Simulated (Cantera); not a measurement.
A closed system holds: 1 mol Si(CH₃)₄, 0.029 mol HCl, 79 mol H₂.

Method: chemical equilibrium by Gibbs-energy minimisation in Cantera with the NASA 1993 tables (ideal gas, pure condensed phases). Candidate condensed phases: C, C₆H₆, C₇H₈, C₈H₁₈, Si, SiC; 109 gas species. The tables' values for SiCl₃ are old estimates. Rates play no part.

### Question
What condenses at these points (T in °C, P in Pa): (1777, 14000); (2077, 1900); (1777, 1900); (1477, 1900); (1277, 100000)?

### Answer
```tsv
T (°C)	P in Pa	condensed phases	Si condensed (%)
1777	14000	C + SiC	99.5
2077	1900	C	0.0
1777	1900	C + SiC	97.2
1477	1900	C + SiC	100.0
1277	100000	C + SiC	100.0
```
